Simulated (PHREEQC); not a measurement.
PHREEQC input (Pitzer model, pitzer.dat):

```
SOLUTION 1
  temp 10
  units mol/kgw
  pH 7 charge
  Cl 3.95
  Mg 1.8
  K 0.35
END
```

Output (species under 1e-08 mol/kgw left out):

```
Initial solution 1.

-----------------------------Solution composition------------------------------

	Elements           Molality       Moles

	Cl                3.950e+00   3.950e+00
	K                 3.500e-01   3.500e-01
	Mg                1.800e+00   1.800e+00

----------------------------Description of solution----------------------------

                                       pH  =   5.528      Charge balance
                                       pe  =   4.000
    Specific Conductance (µS/cm,  10°C)  = 91695
                        Density (g/cm³)  =   1.14080
                               Volume (L)  =   1.04967
                        Activity of water  =   0.851
                 Ionic strength (mol/kgw)  =   5.750e+00
                       Mass of water (kg)  =   1.000e+00
                 Total alkalinity (eq/kg)  =   2.070e-16
                       Temperature (°C)  =  10.00
                  Electrical balance (eq)  =   1.978e-13
 Percent error, 100*(Cat-|An|)/(Cat+|An|)  =   0.00
                               Iterations  =  11
                         Gamma iterations  =   5
                      Osmotic coefficient  =   1.46910
                         Density of water  =   0.99970
                                  Total H  = 1.110124e+02
                                  Total O  = 5.550622e+01

----------------------------Distribution of species----------------------------

                                                    MacInnes  MacInnes
                                MacInnes       Log       Log       Log    mole V
   Species          Molality    Activity  Molality  Activity     Gamma  cm³/mol

   H+              5.915e-07   2.964e-06    -6.228    -5.528     0.700      0.00
   OH-             1.216e-08   8.444e-10    -7.915    -9.073    -1.158      3.20
   H2O             5.551e+01   8.509e-01     1.744    -0.070     0.000     18.02
Cl            3.950e+00
   Cl-             3.950e+00   2.285e+00     0.597     0.359    -0.238     19.51
K             3.500e-01
   K+              3.500e-01   3.395e-01    -0.456    -0.469    -0.013     11.99
Mg            1.800e+00
   Mg+2            1.800e+00   6.349e+00     0.255     0.803     0.547    -17.72
   MgOH+           5.793e-07   7.127e-07    -6.237    -6.147     0.090     (0)

------------------------------Saturation indices-------------------------------

  Phase               SI** log IAP   log K(283 K,   1 atm)

  Bischofite       -3.68      1.10    4.78  MgCl2:6H2O
  Brucite          -6.28    -17.34  -11.07  Mg(OH)2
  Carnallite       -3.35      0.99    4.34  KMgCl3:6H2O
  H2O(g)           -1.98     -0.07    1.91  H2O
  MgCl2_2H2O      -14.49      1.38   15.87  MgCl2:2H2O
  MgCl2_4H2O       -6.04      1.24    7.28  MgCl2:4H2O
  Sylvite          -0.83     -0.11    0.71  KCl

**For a gas, SI = log10(fugacity). Fugacity = pressure * phi / 1 atm.
  For ideal gases, phi = 1.
```

No solid was allowed to form. Species that the database lacks are ignored. Away from 25 °C the constants follow the database's enthalpies or fits; those with neither stay at their 25 °C values. Rows of some solids may be left out of the saturation table. The pe isn't typed and stays at its default of 4, so the indices of metals, sulfur and redox gases mean little. Solids whose constants lack an enthalpy keep their 25 °C log K in the table.
